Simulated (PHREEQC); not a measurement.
Part of a PHREEQC output (ion-association model, phreeqc.dat) (species under 1e-09 mol/kgw left out):

```
Initial solution 1.

-----------------------------Solution composition------------------------------

	Elements           Molality       Moles

	Cl                1.460e+00   1.460e+00
	Fe(2)             1.200e-03   1.200e-03
	S(6)              1.200e-03   1.200e-03
	Zn                7.300e-01   7.300e-01

----------------------------Description of solution----------------------------

                                       pH  =   4.585      Charge balance
                                       pe  =   4.000
    Specific Conductance (µS/cm,  17°C)  = 47701
                        Density (g/cm³)  =   1.08323
                               Volume (L)  =   1.01517
                        Activity of water  =   0.971
                 Ionic strength (mol/kgw)  =   1.617e+00
                       Mass of water (kg)  =   1.000e+00
                 Total alkalinity (eq/kg)  =   8.693e-17
                       Temperature (°C)  =  17.00
                  Electrical balance (eq)  =  -2.319e-16
 Percent error, 100*(Cat-|An|)/(Cat+|An|)  =  -0.00
                               Iterations  =  10
                                  Total H  = 1.110125e+02
                                  Total O  = 5.551105e+01

----------------------------Distribution of species----------------------------

                                               Log       Log       Log    mole V
   Species          Molality    Activity  Molality  Activity     Gamma  cm³/mol

   H+              3.551e-05   2.603e-05    -4.450    -4.585    -0.135      0.00
   H2O             5.551e+01   9.714e-01     1.744    -0.013     0.000     18.04
Cl            1.460e+00
   Cl-             9.523e-01   5.641e-01    -0.021    -0.249    -0.227     18.85
   ZnCl+           1.299e-01   7.470e-02    -0.886    -1.127    -0.240    -27.45
   ZnCl4-2         4.616e-02   6.812e-03    -1.336    -2.167    -0.831    152.90
   ZnCl3-          4.471e-02   2.572e-02    -1.350    -1.590    -0.240      4.62
   ZnCl2           2.942e-02   4.269e-02    -1.531    -1.370     0.162    119.65
   FeCl+           1.629e-04   1.494e-04    -3.788    -3.826    -0.038     (0)
   ZnOHCl          3.396e-05   4.928e-05    -4.469    -4.307     0.162     (0)
Fe(2)         1.200e-03
   Fe+2            1.036e-03   1.919e-04    -2.985    -3.717    -0.732    -20.56
   FeCl+           1.629e-04   1.494e-04    -3.788    -3.826    -0.038     (0)
   FeSO4           1.303e-06   1.891e-06    -5.885    -5.723     0.162     28.41
   FeOH+           1.977e-09   1.226e-09    -8.704    -8.912    -0.208     (0)
S(6)          1.200e-03
   ZnSO4           6.904e-04   1.002e-03    -3.161    -2.999     0.162     23.16
   SO4-2           5.066e-04   6.440e-05    -3.295    -4.191    -0.896     17.63
   FeSO4           1.303e-06   1.891e-06    -5.885    -5.723     0.162     28.41
   Zn(SO4)2-2      7.897e-07   5.587e-07    -6.103    -6.253    -0.150     -1.28
   HSO4-           1.501e-07   1.377e-07    -6.824    -6.861    -0.038     40.64
Zn            7.300e-01
   Zn+2            4.791e-01   7.070e-02    -0.320    -1.151    -0.831    -23.45
   ZnCl+           1.299e-01   7.470e-02    -0.886    -1.127    -0.240    -27.45
   ZnCl4-2         4.616e-02   6.812e-03    -1.336    -2.167    -0.831    152.90
   ZnCl3-          4.471e-02   2.572e-02    -1.350    -1.590    -0.240      4.62
   ZnCl2           2.942e-02   4.269e-02    -1.531    -1.370     0.162    119.65
   ZnSO4           6.904e-04   1.002e-03    -3.161    -2.999     0.162     23.16
   ZnOHCl          3.396e-05   4.928e-05    -4.469    -4.307     0.162     (0)
   ZnOH+           1.691e-06   1.551e-06    -5.772    -5.809    -0.038     (0)
   Zn(SO4)2-2      7.897e-07   5.587e-07    -6.103    -6.253    -0.150     -1.28

------------------------------Saturation indices-------------------------------

  Phase               SI** log IAP   log K(290 K,   1 atm)

  H2(g)           -17.20    -20.28   -3.08  H2
  H2O(g)           -1.73     -0.01    1.71  H2O
  Melanterite      -5.69     -8.00   -2.31  FeSO4:7H2O
  O2(g)           -51.66    -54.49   -2.83  O2
  Zn(OH)2(e)       -3.51      7.99   11.50  Zn(OH)2

**For a gas, SI = log10(fugacity). Fugacity = pressure * phi / 1 atm.
  For ideal gases, phi = 1.
```

Task: What share of the Zn does its main species hold, and what mean charge does dissolved Zn carry?

Result: Zn+2 holds 66 % of the Zn; over all its species the charge per Zn is 1.30.

No solid was allowed to form. Ionic strength above about 0.7 mol/kgw puts this run outside the model's range. Species that the database lacks are ignored. Rows of some solids may be left out of the saturation table. The pe isn't typed and stays at its default of 4, so the indices of metals, sulfur and redox gases mean little. The printed conductance leaves out ions that have no diffusion coefficient in the database. Solids whose constants lack an enthalpy keep their 25 °C log K in the table.
